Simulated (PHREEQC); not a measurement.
Predominance of Cu at 25 °C: total Cu 8e-06 mol/kgw, in an inert sodium salt; pH is set by adding NaOH or an inert acid, and the ionic strength runs from 0.0011 to 0.53 mol/kgw over the map. No CO2 enters from the air. The second axis is log10 of total C(4) in mol/kgw; Cu is present as Cu(2), under 0.21 atm of O2. Only these solids could form: Tenorite, Malachite.  Each point names the form that holds most of the Cu.

The numbers come from PHREEQC with the ion-association model, wateq4f.dat.

Problem. At log total C(4) = -2.67, how does the predominant form change with pH (grid from 1 to 13, step 0.75)?

Solution. Cu+2 at pH 1 to 6.25; Malachite (solid) at pH 7; Tenorite (solid) at pH 7.75 to 13.

Problem. At log total C(4) = -3.33, how does the predominant form change with pH (grid from 1 to 13, step 0.75)?

Solution. Cu+2 at pH 1 to 6.25; Tenorite (solid) at pH 7 to 13.

Phases and species missing from the database can't appear, and slow reactions may keep a real system off this map.
